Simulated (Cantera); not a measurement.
An adiabatic, constant-pressure homogeneous reactor starts with C2H4 : O2 : N2 = 1 : 1.43 : 5.37 (molar parts), equivalence ratio 2.1, at 1475 K and 100000 Pa. Integrator tolerance rtol = 1e-08.

Computed with Cantera and GRI-Mech 3.0 (53 species, 325 reactions). GRI-Mech 3.0 was tuned for natural gas; its chemistry of ethylene as a main component is partial and can be far from experiment.

**Question.** What does this change do: initial temperature 1475 to 1300 K?

**Answer.** 
| quantity | before | after |
|---|---|---|
| time of steepest temperature rise | 34.6 µs | 0.110 ms |
| temperature at 0.200 s | 2700 K | 2590 K |
| equilibrium temperature | 2700 K | 2590 K |
| x(C2H4) at 0.200 s | <1e-12 (gas-phase equilibrium <1e-12) | <1e-12 (gas-phase equilibrium <1e-12) |
| x(O2) at 0.200 s | 6.55e-5 (gas-phase equilibrium 6.55e-5) | 2.50e-5 (gas-phase equilibrium 2.50e-5) |
| x(CH2O) at 0.200 s | 1.00e-8 (gas-phase equilibrium 1.00e-8) | 1.03e-8 (gas-phase equilibrium 1.03e-8) |
| x(CH2) at 0.200 s | 6.94e-12 (gas-phase equilibrium 7.32e-12) | 4.43e-12 (gas-phase equilibrium 4.74e-12) |
| x(HCN) at 0.200 s | 1.97e-7 (gas-phase equilibrium 1.97e-7) | 2.02e-7 (gas-phase equilibrium 2.02e-7) |
| x(CO2) at 0.200 s | 0.0160 (gas-phase equilibrium 0.0160) | 0.0166 (gas-phase equilibrium 0.0166) |
| x(H2O) at 0.200 s | 0.0709 (gas-phase equilibrium 0.0709) | 0.0723 (gas-phase equilibrium 0.0723) |
